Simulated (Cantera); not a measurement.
Stirred combustor or abatement burner

A perfectly stirred reactor is fed with 7.75 % C₂H₆, 19.4 % O₂, 72.9 % N₂, at 1000000 Pa; it is adiabatic with a 550 K inlet, and is followed from long to short residence time, starting on the burning branch (τ in s: 0.12, 0.046, 0.018, 0.0068, 0.0026, 0.001, 0.00039, 0.00015, 5.7e-05, 2.2e-05, 8.4e-06).

Detailed kinetics in Cantera: GRI-Mech 3.0 (53 species, 325 reactions).

| τ (s) | T (K) | x C₂H₆ | x O₂ | x CH₂CO | x CH₂ | x CH₄ | x CO₂ |
|---|---|---|---|---|---|---|---|
| 0.12 | 2217 | 9.60e-8 | 1.69e-5 | 1.44e-7 | 9.10e-8 | 3.88e-5 | 0.0510 |
| 0.046 | 2217 | 2.47e-7 | 3.81e-5 | 3.68e-7 | 2.27e-7 | 8.27e-5 | 0.0510 |
| 0.018 | 2216 | 6.20e-7 | 8.59e-5 | 9.19e-7 | 5.43e-7 | 0.000165 | 0.0510 |
| 0.0068 | 2214 | 1.62e-6 | 0.000200 | 2.36e-6 | 1.31e-6 | 0.000320 | 0.0512 |
| 0.0026 | 2212 | 4.15e-6 | 0.000451 | 5.80e-6 | 2.99e-6 | 0.000556 | 0.0513 |
| 0.0010 | 2206 | 1.04e-5 | 0.000971 | 1.33e-5 | 6.41e-6 | 0.000841 | 0.0513 |
| 0.00039 | 2193 | 2.54e-5 | 0.00198 | 2.77e-5 | 1.27e-5 | 0.00113 | 0.0508 |
| 0.00015 | 2167 | 6.42e-5 | 0.00407 | 5.67e-5 | 2.37e-5 | 0.00149 | 0.0492 |
| 5.7e-5 | 2104 | 0.000197 | 0.00948 | 0.000139 | 3.88e-5 | 0.00231 | 0.0447 |
| 2.2e-5 | 550 | 0.0775 | 0.194 | <1e-12 | <1e-12 | <1e-12 | <1e-12 |
| 8.4e-6 | 550 | 0.0775 | 0.194 | <1e-12 | <1e-12 | <1e-12 | <1e-12 |
x: mole fraction; the columns are a selection and need not sum to one.
